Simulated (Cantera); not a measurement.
Input: 1 mol Ti(NMe2)4, 4.5 mol CH4, 73 mol N2, equilibrated at 0.100 bar.

These are equilibrium values from Cantera (NASA tables, ideal gas, pure condensed phases), not measurements of a reactor. Candidate condensed phases: C, C6H6, C7H8, C8H18, Ti, TiC, TiN; 93 gas species. The feed counts by its element totals alone. TiC: taken at fixed stoichiometry. Equilibrium is a limit: real reactors are often held back by kinetics, nucleation or transport.

At 2048 K, list the 6 most abundant gas species with their mole fractions, and the condensed phases.

N2 0.776, H2 0.213, HCN 0.00720, H 0.00327, HNC 0.000446, C2H2 (acetylene) 0.000223. Condensed: C(graphite) + TiC(s).
